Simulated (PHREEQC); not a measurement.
0.41 g of hydrous ferric oxide (600 m²/g; 0.2 weak and 0.005 strong sites per Fe, Dzombak-Morel constants, diffuse double layer) in 1 kg of water with 0.005 mol/kgw of an inert sodium salt and 0.0021 mmol/kgw PbCl2 and 0.056 mmol/kgw NaH2PO4, at 25 °C; the pH is set by adding NaOH or the inert anion's acid. O2 is buffered at 0.21 atm. No CO2 enters from the air. Precipitation was switched off in this run.

Model: ion-association model, wateq4f.dat, run in PHREEQC.

Problem. Predict P sorbed (%), surface charge σ (C/m²) at pH = 5.33, 7.33, 8.67, 9.33, 12.

Solution. 
```json
[
 {"pH": "5.33", "P sorbed (%)": "100.0", "surface charge σ (C/m²)": "0.060"},
 {"pH": "7.33", "P sorbed (%)": "99.9", "surface charge σ (C/m²)": "0.006"},
 {"pH": "8.67", "P sorbed (%)": "87.6", "surface charge σ (C/m²)": "-0.007"},
 {"pH": "9.33", "P sorbed (%)": "38.2", "surface charge σ (C/m²)": "-0.016"},
 {"pH": "12", "P sorbed (%)": "0.0", "surface charge σ (C/m²)": "-0.216"}
]
```

Species that the database lacks are ignored. H3PO4, which wateq4f.dat lacks, is added to it with the constant of phreeqc.dat. The database has no phosphate complexes of Pb.
